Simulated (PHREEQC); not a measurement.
PHREEQC input (ion-association model, phreeqc.dat):

```
SOLUTION 1
  temp 20
  units mol/kgw
  pH 7 charge
  N(5) 0.11
  Cu(2) 0.055
END
```

Output (species under 1e-08 mol/kgw left out):

```
Initial solution 1.

-----------------------------Solution composition------------------------------

	Elements           Molality       Moles

	Cu(2)             5.500e-02   5.500e-02
	N(5)              1.100e-01   1.100e-01

----------------------------Description of solution----------------------------

                                       pH  =   4.417      Charge balance
                                       pe  =   4.000
    Specific Conductance (µS/cm,  20°C)  = 9084
                        Density (g/cm³)  =   1.00668
                               Volume (L)  =   1.00361
                        Activity of water  =   0.997
                 Ionic strength (mol/kgw)  =   1.650e-01
                       Mass of water (kg)  =   1.000e+00
                 Total alkalinity (eq/kg)  =   1.190e-11
                       Temperature (°C)  =  20.00
                  Electrical balance (eq)  =   2.392e-11
 Percent error, 100*(Cat-|An|)/(Cat+|An|)  =   0.00
                               Iterations  =   8
                                  Total H  = 1.110125e+02
                                  Total O  = 5.583626e+01

----------------------------Distribution of species----------------------------

                                               Log       Log       Log    mole V
   Species          Molality    Activity  Molality  Activity     Gamma  cm³/mol

   H+              4.752e-05   3.832e-05    -4.323    -4.417    -0.093      0.00
   H2O             5.551e+01   9.972e-01     1.744    -0.001     0.000     18.05
Cu(2)         5.500e-02
   Cu+2            5.495e-02   1.919e-02    -1.260    -1.717    -0.457    -25.81
   Cu2(OH)2+2      2.010e-05   6.590e-06    -4.697    -5.181    -0.484     (0)
   CuOH+           6.801e-06   4.995e-06    -5.167    -5.301    -0.134     (0)
   Cu(OH)2         2.615e-07   2.716e-07    -6.583    -6.566     0.016     (0)
N(5)          1.100e-01
   NO3-            1.100e-01   7.845e-02    -0.959    -1.105    -0.147     29.34

------------------------------Saturation indices-------------------------------

  Phase               SI** log IAP   log K(293 K,   1 atm)

  H2(g)           -16.87    -19.96   -3.09  H2
  H2O(g)           -1.63     -0.00    1.63  H2O
  O2(g)           -51.25    -54.10   -2.85  O2

**For a gas, SI = log10(fugacity). Fugacity = pressure * phi / 1 atm.
  For ideal gases, phi = 1.
```

Precipitation was switched off in this run. Rows of some solids may be left out of the saturation table. The pe isn't typed and stays at its default of 4, so the indices of metals, sulfur and redox gases mean little.
